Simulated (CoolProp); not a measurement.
CHF3 (R23) at 255.21 K and 3.1 MPa is throttled through a valve to 0.282 MPa with no heat exchange. Each further row changes one setting.

The numbers come from the reference Helmholtz-energy equation of state, Penoncello 2003 in CoolProp.

| case | temperature change (K) | final phase | final density (kg/m³) |
|---|---|---|---|
| as stated | … | … | … |
| outlet pressure 0.0846 MPa | … | … | … |
| outlet pressure 0.367 MPa | … | … | 62.0 |

**Question.** Fill in the missing entries.

**Answer.** 
- as stated, temperature change (K): -44.3
- as stated, final phase: two-phase, vapour fraction 0.274
- as stated, final density (kg/m³): 43.8
- outlet pressure 0.0846 MPa, temperature change (K): -67.1
- outlet pressure 0.0846 MPa, final phase: two-phase, vapour fraction 0.370
- outlet pressure 0.0846 MPa, final density (kg/m³): 10.6
- outlet pressure 0.367 MPa, temperature change (K): -38.4
- outlet pressure 0.367 MPa, final phase: two-phase, vapour fraction 0.246
